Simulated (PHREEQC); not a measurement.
PHREEQC input (ion-association model, phreeqc.dat):

```
SOLUTION 1
  temp 25
  units mol/kgw
  pH 7 charge
  Cl 0.531
  Al 0.14
  Fe(3) 0.037
END
```

Output (species under 1e-08 mol/kgw left out):

```
Initial solution 1.

-----------------------------Solution composition------------------------------

	Elements           Molality       Moles

	Al                1.400e-01   1.400e-01
	Cl                5.310e-01   5.310e-01
	Fe(3)             3.700e-02   3.700e-02

----------------------------Description of solution----------------------------

                                       pH  =   2.420      Charge balance
                                       pe  =   4.000
    Specific Conductance (µS/cm,  25°C)  = 32104
                        Density (g/cm³)  =   1.01787
                               Volume (L)  =   1.00677
                        Activity of water  =   0.988
                 Ionic strength (mol/kgw)  =   9.591e-01
                       Mass of water (kg)  =   1.000e+00
                 Total alkalinity (eq/kg)  =  -7.400e-02
                       Temperature (°C)  =  25.00
                  Electrical balance (eq)  =  -9.005e-12
 Percent error, 100*(Cat-|An|)/(Cat+|An|)  =  -0.00
                               Iterations  =  13
                                  Total H  = 1.110227e+02
                                  Total O  = 5.551133e+01

----------------------------Distribution of species----------------------------

                                               Log       Log       Log    mole V
   Species          Molality    Activity  Molality  Activity     Gamma  cm³/mol

   H+              5.109e-03   3.803e-03    -2.292    -2.420    -0.128      0.00
   H2O             5.551e+01   9.885e-01     1.744    -0.005     0.000     18.07
Al            1.400e-01
   Al+3            1.399e-01   9.810e-03    -0.854    -2.008    -1.154    -40.03
   AlOH+2          1.360e-04   2.533e-05    -3.867    -4.596    -0.730    -26.52
   Al(OH)2+        7.853e-08   5.159e-08    -7.105    -7.287    -0.182     (0)
Cl            5.310e-01
   Cl-             4.968e-01   3.034e-01    -0.304    -0.518    -0.214     18.93
   FeCl+2          1.969e-02   3.375e-03    -1.706    -2.472    -0.766     (0)
   FeCl2+          7.108e-03   4.574e-03    -2.148    -2.340    -0.191     (0)
   FeCl3           1.113e-04   1.388e-04    -3.954    -3.858     0.096     (0)
Fe(3)         3.700e-02
   FeCl+2          1.969e-02   3.375e-03    -1.706    -2.472    -0.766     (0)
   FeCl2+          7.108e-03   4.574e-03    -2.148    -2.340    -0.191     (0)
   Fe+3            5.251e-03   3.683e-04    -2.280    -3.434    -1.154     (0)
   FeOH+2          3.605e-03   6.181e-04    -2.443    -3.209    -0.766     (0)
   Fe2(OH)2+4      5.032e-04   1.028e-05    -3.298    -4.988    -1.690     (0)
   FeCl3           1.113e-04   1.388e-04    -3.954    -3.858     0.096     (0)
   Fe(OH)2+        8.097e-05   5.319e-05    -4.092    -4.274    -0.182     (0)
   Fe3(OH)4+5      4.989e-05   1.143e-07    -4.302    -6.942    -2.640     (0)

------------------------------Saturation indices-------------------------------

  Phase               SI** log IAP   log K(298 K,   1 atm)

  Al(OH)3(a)       -5.56      5.24   10.80  Al(OH)3
  Fe(OH)3(a)       -1.08      3.81    4.89  Fe(OH)3
  Gibbsite         -2.87      5.24    8.11  Al(OH)3
  Goethite          4.82      3.82   -1.00  FeOOH
  H2(g)           -12.89    -15.99   -3.10  H2
  H2O(g)           -1.51     -0.01    1.50  H2O
  Hematite         11.64      7.64   -4.01  Fe2O3
  O2(g)           -57.52    -60.41   -2.89  O2

**For a gas, SI = log10(fugacity). Fugacity = pressure * phi / 1 atm.
  For ideal gases, phi = 1.
```

Precipitation was switched off in this run. Saturation is exceeded, for instance for Hematite (slow to form), Goethite (slow to form); the values hold only as long as no solid forms. Caution: at this ionic strength the ion-association model is outside its range; a Pitzer model would be the better tool where its parameters exist. Species that the database lacks are ignored. Rows of some solids may be left out of the saturation table. The pe isn't typed and stays at its default of 4, so the indices of metals, sulfur and redox gases mean little. The printed conductance leaves out ions that have no diffusion coefficient in the database.
